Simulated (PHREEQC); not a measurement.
PHREEQC input (Pitzer model, pitzer.dat):

```
SOLUTION 1
  temp 25
  units mol/kgw
  pH 7 charge
  K 0.34
  C(4) 1 CO2(g) -1
END
```

Output:

```
Initial solution 1.

-----------------------------Solution composition------------------------------

	Elements           Molality       Moles

	C(4)              3.362e-01   3.362e-01  Equilibrium with CO2(g)
	K                 3.400e-01   3.400e-01

----------------------------Description of solution----------------------------

                                       pH  =   8.148      Charge balance
                                       pe  =   4.000
    Specific Conductance (µS/cm,  25°C)  = 29953
                        Density (g/cm³)  =   1.01876
                               Volume (L)  =   1.01470
                        Activity of water  =   0.989
                 Ionic strength (mol/kgw)  =   3.471e-01
                       Mass of water (kg)  =   1.000e+00
                 Total alkalinity (eq/kg)  =   3.400e-01
                       Total CO2 (mol/kg)  =   3.362e-01
                       Temperature (°C)  =  25.00
                  Electrical balance (eq)  =   1.495e-12
 Percent error, 100*(Cat-|An|)/(Cat+|An|)  =   0.00
                               Iterations  =  10
                         Gamma iterations  =   3
                      Osmotic coefficient  =   0.89857
                         Density of water  =   0.99704
                                  Total H  = 1.113382e+02
                                  Total O  = 5.651150e+01

----------------------------Distribution of species----------------------------

                                                    MacInnes  MacInnes
                                MacInnes       Log       Log       Log    mole V
   Species          Molality    Activity  Molality  Activity     Gamma  cm³/mol

   OH-             1.937e-06   1.407e-06    -5.713    -5.852    -0.139     -3.20
   H+              1.154e-08   7.118e-09    -7.938    -8.148    -0.210      0.00
   H2O             5.551e+01   9.891e-01     1.744    -0.005     0.000     18.07
C(4)          3.362e-01
   HCO3-           3.258e-01   2.153e-01    -0.487    -0.667    -0.180     25.85
   CO3-2           7.094e-03   1.385e-03    -2.149    -2.859    -0.709     -1.45
   CO2             3.285e-03   3.401e-03    -2.483    -2.468     0.015     34.43
K             3.400e-01
   K+              3.400e-01   2.327e-01    -0.469    -0.633    -0.165      9.46

------------------------------Saturation indices-------------------------------

  Phase               SI** log IAP   log K(298 K,   1 atm)

  CO2(g)           -1.00     -2.47   -1.47  CO2	 Pressure   0.1 atm, phi 0.999
  H2O(g)           -1.51     -0.00    1.50  H2O
  Kalicinite       -1.70    -11.64   -9.94  KHCO3

**For a gas, SI = log10(fugacity). Fugacity = pressure * phi / 1 atm.
  For ideal gases, phi = 1.
```

This is a speciation only: nothing precipitates in the calculation. Rows of some solids may be left out of the saturation table. The pe isn't typed and stays at its default of 4, so the indices of metals, sulfur and redox gases mean little.
